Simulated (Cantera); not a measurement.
Feed: 1 mol SiC, 0.72 mol CO2, 14 mol N2, held at 2000 K and 0.488 Torr.

Method: chemical equilibrium by Gibbs-energy minimisation in Cantera with the NASA 1993 tables (ideal gas, pure condensed phases). Candidate condensed phases: C, Si, SiC, SiO2, Si2N2O, Si3N4; 34 gas species. The tables' values for SiN are old estimates; treat these amounts as uncertain. Equilibrium is a limit: real reactors are often held back by kinetics, nucleation or transport.

Base state: N2 0.891, CO 0.0773, Si 0.0164, SiO 0.0144, Si2C 0.000450, SiN 0.000103, Si2 4.17e-5, SiC2 3.40e-5 (mole fractions); condensed: SiC(s).

Problem. What changes in the equilibrium state with this change: CO2 from 0.72 to 0.14 mol?

Solution. 
```
species        before     after
-----------  --------  --------
N2              0.891     0.972
CO             0.0773    0.0186
Si             0.0164   0.00790
SiO            0.0144  0.000802
Si2           4.17e-5   9.65e-6
Si2N          3.31e-5   8.00e-6
CN            4.68e-6   1.02e-5
Si2C         0.000450  0.000216
SiC(s), mol     0.498     0.866
```
